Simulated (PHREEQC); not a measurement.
PHREEQC input (ion-association model, wateq4f.dat):

```
SOLUTION_MASTER_SPECIES
  Tma  Tma+  0  Tma  74.145  # tetramethylammonium, taken as a free cation
SOLUTION_SPECIES
  Tma+ = Tma+
    -log_k 0
    -gamma 4.0 0
  PO4-3 + 3H+ = H3PO4  # constants of phreeqc.dat
    -log_k 21.721
    -delta_h -10.1 kJ
SOLUTION 1
  temp 30
  units mmol/kgw
  pH 7 charge
  Tma 14
  Si 0.54
  K 1.206
  P 0.042
END
```

Output:

```
Initial solution 1.

-----------------------------Solution composition------------------------------

	Elements           Molality       Moles

	K                 1.206e-03   1.206e-03
	P                 4.200e-05   4.200e-05
	Si                5.400e-04   5.400e-04
	Tma               1.400e-02   1.400e-02

----------------------------Description of solution----------------------------

                                       pH  =  11.946      Charge balance
                                       pe  =   4.000
                        Activity of water  =   0.999
                 Ionic strength (mol/kgw)  =   1.534e-02
                       Mass of water (kg)  =   1.000e+00
                 Total alkalinity (eq/kg)  =   1.516e-02
                       Temperature (°C)  =  30.00
                  Electrical balance (eq)  =  -1.380e-12
 Percent error, 100*(Cat-|An|)/(Cat+|An|)  =  -0.00
                               Iterations  =   9
                                  Total H  = 1.110285e+02
                                  Total O  = 5.552305e+01

----------------------------Distribution of species----------------------------

                                               Log       Log       Log    mole V
   Species          Molality    Activity  Molality  Activity     Gamma  cm³/mol

   OH-             1.451e-02   1.276e-02    -1.838    -1.894    -0.056     (0)
   H+              1.262e-12   1.133e-12   -11.899   -11.946    -0.047      0.00
   H2O             5.551e+01   9.995e-01     1.744    -0.000     0.000     18.09
H(0)          1.726e-35
   H2              8.630e-36   8.660e-36   -35.064   -35.062     0.002     (0)
K             1.206e-03
   K+              1.206e-03   1.061e-03    -2.919    -2.974    -0.056     (0)
   KHPO4-          3.328e-08   2.951e-08    -7.478    -7.530    -0.052     (0)
O(0)          4.276e-21
   O2              2.138e-21   2.145e-21   -20.670   -20.669     0.002     (0)
P             4.200e-05
   HPO4-2          2.322e-05   1.426e-05    -4.634    -4.846    -0.212     (0)
   PO4-3           1.874e-05   6.258e-06    -4.727    -5.204    -0.476     (0)
   KHPO4-          3.328e-08   2.951e-08    -7.478    -7.530    -0.052     (0)
   H2PO4-          2.857e-10   2.533e-10    -9.544    -9.596    -0.052     (0)
   H3PO4           4.466e-20   4.482e-20   -19.350   -19.349     0.002     (0)
Si            5.400e-04
   H3SiO4-         4.808e-04   4.238e-04    -3.318    -3.373    -0.055     (0)
   H2SiO4-2        5.644e-05   3.489e-05    -4.248    -4.457    -0.209     (0)
   H4SiO4          2.743e-06   2.753e-06    -5.562    -5.560     0.002     (0)
Tma           1.400e-02
   Tma+            1.400e-02   1.234e-02    -1.854    -1.909    -0.055     (0)

------------------------------Saturation indices-------------------------------

  Phase               SI** log IAP   log K(303 K,   1 atm)

  Chalcedony       -2.07     -5.56   -3.49  SiO2
  Cristobalite     -2.04     -5.56   -3.52  SiO2
  H2(g)           -31.89    -35.06   -3.17  H2
  H2O(g)           -1.38     -0.00    1.38  H2O
  O2(g)           -17.74    -20.67   -2.93  O2
  Quartz           -1.65     -5.56   -3.91  SiO2
  Silicagel        -2.60     -5.56   -2.96  SiO2
  SiO2(a)          -2.89     -5.56   -2.67  SiO2

**For a gas, SI = log10(fugacity). Fugacity = pressure * phi / 1 atm.
  For ideal gases, phi = 1.
```

This is a speciation only: nothing precipitates in the calculation. Species that the database lacks are ignored. (CH3)4N+ isn't in the database: it is added as a free cation with an ion size of 4 Å. H3PO4, which wateq4f.dat lacks, is added to it with the constant of phreeqc.dat. Rows of some solids may be left out of the saturation table. The pe isn't typed and stays at its default of 4, so the indices of metals, sulfur and redox gases mean little.
